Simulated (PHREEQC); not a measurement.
# Brine

Make-up at 5 °C: 150 mmol/kgw NaCl, 0.61 mmol/kgw KCl and 0.61 mmol/kgw MgCl2. Closed to the air; pH follows from the charge balance.

Computed with PHREEQC (ion-association model, wateq4f.dat).

Each row changes one thing in this solution. No solid was allowed to form.

```tsv
case	MgOH+ (mol/kgw)	SI of Halite (NaCl)	SI of Brucite (Mg(OH)2)
as made	3.29e-9	-3.42	-7.25
MgCl2 from 0.00061 to 0.0061 mol/kgw	2.63e-8	___	___
temperature from 5 to 90 °C	1.62e-7	-3.64	___
KCl left out	3.29e-9	-3.43	-7.25
NaCl from 0.15 to 0.135 mol/kgw	___	___	-7.23
```

Problem. Some entries are withheld; supply them.

Solution. 
- MgCl2 from 0.00061 to 0.0061 mol/kgw, SI of Halite (NaCl): -3.40
- MgCl2 from 0.00061 to 0.0061 mol/kgw, SI of Brucite (Mg(OH)2): -6.44
- temperature from 5 to 90 °C, SI of Brucite (Mg(OH)2): -4.71
- NaCl from 0.15 to 0.135 mol/kgw, MgOH+ (mol/kgw): 3.35e-9
- NaCl from 0.15 to 0.135 mol/kgw, SI of Halite (NaCl): -3.51

Constants without temperature data keep their 25 °C values here.
